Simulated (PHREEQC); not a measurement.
Part of a PHREEQC output (ion-association model, phreeqc.dat) (species under 1e-09 mol/kgw left out):

```
Initial solution 1.

-----------------------------Solution composition------------------------------

	Elements           Molality       Moles

	Cl                1.800e-01   1.800e-01
	K                 1.825e-01   1.825e-01
	P                 3.500e-03   3.500e-03

----------------------------Description of solution----------------------------

                                       pH  =   3.203      Charge balance
                                       pe  =   4.000
    Specific Conductance (µS/cm,  25°C)  = 21881
                        Density (g/cm³)  =   1.00570
                               Volume (L)  =   1.00811
                        Activity of water  =   0.994
                 Ionic strength (mol/kgw)  =   1.833e-01
                       Mass of water (kg)  =   1.000e+00
                 Total alkalinity (eq/kg)  =  -1.000e-03
                       Temperature (°C)  =  25.00
                  Electrical balance (eq)  =   6.972e-14
 Percent error, 100*(Cat-|An|)/(Cat+|An|)  =   0.00
                               Iterations  =   9
                                  Total H  = 1.110204e+02
                                  Total O  = 5.552022e+01

----------------------------Distribution of species----------------------------

                                               Log       Log       Log    mole V
   Species          Molality    Activity  Molality  Activity     Gamma  cm³/mol

   H+              7.827e-04   6.269e-04    -3.106    -3.203    -0.096      0.00
   H2O             5.551e+01   9.938e-01     1.744    -0.003     0.000     18.07
Cl            1.800e-01
   Cl-             1.800e-01   1.300e-01    -0.745    -0.886    -0.141     18.44
K             1.825e-01
   K+              1.825e-01   1.311e-01    -0.739    -0.882    -0.144      9.33
   KHPO4-          8.307e-08   6.242e-08    -7.081    -7.205    -0.124     38.69
P             3.500e-03
   H2PO4-          3.281e-03   2.465e-03    -2.484    -2.608    -0.124     33.79
   H3PO4           2.182e-04   2.276e-04    -3.661    -3.643     0.018     47.41
   HPO4-2          7.952e-07   2.442e-07    -6.100    -6.612    -0.513      8.21
   KHPO4-          8.307e-08   6.242e-08    -7.081    -7.205    -0.124     38.69

------------------------------Saturation indices-------------------------------

  Phase               SI** log IAP   log K(298 K,   1 atm)

  H2(g)           -14.45    -17.56   -3.10  H2
  H2O(g)           -1.51     -0.00    1.50  H2O
  O2(g)           -54.38    -57.27   -2.89  O2
  Sylvite          -2.67     -1.77    0.90  KCl

**For a gas, SI = log10(fugacity). Fugacity = pressure * phi / 1 atm.
  For ideal gases, phi = 1.
```

What share of the P does its main species hold, and what mean charge does dissolved P carry?

H2PO4- holds 94 % of the P; over all its species the charge per P is -0.94.

Precipitation was switched off in this run. Species that the database lacks are ignored. Rows of some solids may be left out of the saturation table. The pe isn't typed and stays at its default of 4, so the indices of metals, sulfur and redox gases mean little.
